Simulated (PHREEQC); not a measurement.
Part of a PHREEQC output (ion-association model, phreeqc.dat) (species under 1e-09 mol/kgw left out):

```
Initial solution 1.

-----------------------------Solution composition------------------------------

	Elements           Molality       Moles

	S(6)              1.400e-01   1.400e-01
	Zn                1.400e-01   1.400e-01

----------------------------Description of solution----------------------------

                                       pH  =   5.517      Charge balance
                                       pe  =   4.000
    Specific Conductance (µS/cm,  25°C)  = 8947
                        Density (g/cm³)  =   1.01951
                               Volume (L)  =   1.00303
                        Activity of water  =   0.997
                 Ionic strength (mol/kgw)  =   2.755e-01
                       Mass of water (kg)  =   1.000e+00
                 Total alkalinity (eq/kg)  =  -2.324e-14
                       Temperature (°C)  =  25.00
                  Electrical balance (eq)  =   5.123e-10
 Percent error, 100*(Cat-|An|)/(Cat+|An|)  =   0.00
                               Iterations  =   7
                                  Total H  = 1.110125e+02
                                  Total O  = 5.606623e+01

----------------------------Distribution of species----------------------------

                                               Log       Log       Log    mole V
   Species          Molality    Activity  Molality  Activity     Gamma  cm³/mol

   H+              3.869e-06   3.039e-06    -5.412    -5.517    -0.105      0.00
   OH-             4.876e-09   3.320e-09    -8.312    -8.479    -0.167     -3.34
   H2O             5.551e+01   9.968e-01     1.744    -0.001     0.000     18.07
S(6)          1.400e-01
   ZnSO4           5.159e-02   5.497e-02    -1.287    -1.260     0.028     21.71
   SO4-2           4.934e-02   1.280e-02    -1.307    -1.893    -0.586     16.37
   Zn(SO4)2-2      1.953e-02   5.717e-03    -1.709    -2.243    -0.534     -9.23
   HSO4-           5.141e-06   3.781e-06    -5.289    -5.422    -0.133     40.72
Zn            1.400e-01
   Zn+2            6.887e-02   1.832e-02    -1.162    -1.737    -0.575    -24.39
   ZnSO4           5.159e-02   5.497e-02    -1.287    -1.260     0.028     21.71
   Zn(SO4)2-2      1.953e-02   5.717e-03    -1.709    -2.243    -0.534     -9.23
   ZnOH+           8.959e-06   6.589e-06    -5.048    -5.181    -0.133     (0)
   Zn(OH)2         2.329e-08   2.481e-08    -7.633    -7.605     0.028     (0)

------------------------------Saturation indices-------------------------------

  Phase               SI** log IAP   log K(298 K,   1 atm)

  H2(g)           -19.08    -22.18   -3.10  H2
  H2O(g)           -1.50     -0.00    1.50  H2O
  O2(g)           -45.12    -48.01   -2.89  O2
  Zn(OH)2(e)       -2.21      9.29   11.50  Zn(OH)2

**For a gas, SI = log10(fugacity). Fugacity = pressure * phi / 1 atm.
  For ideal gases, phi = 1.
```

What share of the Zn does its main species hold, and what mean charge does dissolved Zn carry?

Zn+2 holds 49 % of the Zn; over all its species the charge per Zn is 0.70.

No solid was allowed to form. Species that the database lacks are ignored. Rows of some solids may be left out of the saturation table. The pe isn't typed and stays at its default of 4, so the indices of metals, sulfur and redox gases mean little. The printed conductance leaves out ions that have no diffusion coefficient in the database.
